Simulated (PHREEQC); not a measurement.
PHREEQC input (ion-association model, wateq4f.dat):

```
SOLUTION 1
  temp 25
  units mol/kgw
  pH 7 charge
  Cl 0.22032
  Cu(2) 0.083
  Fe(3) 0.018
END
```

Output (species under 1e-08 mol/kgw left out):

```
Initial solution 1.

-----------------------------Solution composition------------------------------

	Elements           Molality       Moles

	Cl                2.203e-01   2.203e-01
	Cu(2)             8.300e-02   8.300e-02
	Fe(3)             1.800e-02   1.800e-02

----------------------------Description of solution----------------------------

                                       pH  =   2.320      Charge balance
                                       pe  =   4.000
                        Activity of water  =   0.995
                 Ionic strength (mol/kgw)  =   3.010e-01
                       Mass of water (kg)  =   1.000e+00
                 Total alkalinity (eq/kg)  =  -3.632e-02
                       Temperature (°C)  =  25.00
                  Electrical balance (eq)  =  -2.798e-10
 Percent error, 100*(Cat-|An|)/(Cat+|An|)  =  -0.00
                               Iterations  =  11
                                  Total H  = 1.110244e+02
                                  Total O  = 5.551202e+01

----------------------------Distribution of species----------------------------

                                               Log       Log       Log    mole V
   Species          Molality    Activity  Molality  Activity     Gamma  cm³/mol

   H+              6.119e-03   4.786e-03    -2.213    -2.320    -0.107      0.00
   H2O             5.551e+01   9.948e-01     1.744    -0.002     0.000     18.07
Cl            2.203e-01
   Cl-             1.984e-01   1.350e-01    -0.702    -0.870    -0.167     (0)
   CuCl+           1.096e-02   7.537e-03    -1.960    -2.123    -0.163     (0)
   FeCl+2          6.946e-03   1.791e-03    -2.158    -2.747    -0.589     (0)
   FeCl2+          1.473e-03   1.080e-03    -2.832    -2.967    -0.135     (0)
   CuCl2           5.100e-04   5.466e-04    -3.292    -3.262     0.030     (0)
   FeCl3           1.361e-05   1.459e-05    -4.866    -4.836     0.030     (0)
   CuCl3-          3.809e-07   2.619e-07    -6.419    -6.582    -0.163     (0)
Cu(2)         8.300e-02
   Cu+2            7.153e-02   2.074e-02    -1.146    -1.683    -0.538     (0)
   CuCl+           1.096e-02   7.537e-03    -1.960    -2.123    -0.163     (0)
   CuCl2           5.100e-04   5.466e-04    -3.292    -3.262     0.030     (0)
   CuCl3-          3.809e-07   2.619e-07    -6.419    -6.582    -0.163     (0)
   CuOH+           6.268e-08   4.310e-08    -7.203    -7.366    -0.163     (0)
Fe(3)         1.800e-02
   FeCl+2          6.946e-03   1.791e-03    -2.158    -2.747    -0.589     (0)
   Fe+3            4.009e-03   4.390e-04    -2.397    -3.357    -0.960     (0)
   FeOH+2          2.286e-03   5.892e-04    -2.641    -3.230    -0.589     (0)
   FeCl2+          1.473e-03   1.080e-03    -2.832    -2.967    -0.135     (0)
   Fe2(OH)2+4      1.333e-03   9.345e-06    -2.875    -5.029    -2.154     (0)
   Fe3(OH)4+5      1.839e-04   7.919e-08    -3.736    -7.101    -3.366     (0)
   Fe(OH)2+        5.622e-05   4.056e-05    -4.250    -4.392    -0.142     (0)
   FeCl3           1.361e-05   1.459e-05    -4.866    -4.836     0.030     (0)

------------------------------Saturation indices-------------------------------

  Phase               SI** log IAP   log K(298 K,   1 atm)

  Atacamite        -4.62      2.72    7.34  Cu2(OH)3Cl
  Cu(OH)2          -5.69      2.95    8.64  Cu(OH)2
  Fe(OH)2.7Cl.3     5.68      2.64   -3.04  Fe(OH)2.7Cl0.3
  Fe(OH)3(a)       -1.30      3.60    4.89  Fe(OH)3
  Goethite          4.60      3.60   -1.00  FeOOH
  H2(g)           -12.64    -15.79   -3.15  H2
  H2O(g)           -1.51     -0.00    1.51  H2O
  Hematite         11.21      7.20   -4.01  Fe2O3
  Maghemite         0.81      7.20    6.39  Fe2O3
  Melanothallite   -7.15     -3.42    3.73  CuCl2
  O2(g)           -57.91    -60.80   -2.89  O2
  Tenorite         -4.67      2.95    7.62  CuO

**For a gas, SI = log10(fugacity). Fugacity = pressure * phi / 1 atm.
  For ideal gases, phi = 1.
```

Precipitation was switched off in this run. Saturation is exceeded, for instance for Hematite (slow to form), Goethite (slow to form); the values hold only as long as no solid forms. Species that the database lacks are ignored. Rows of some solids may be left out of the saturation table. The pe isn't typed and stays at its default of 4, so the indices of metals, sulfur and redox gases mean little.
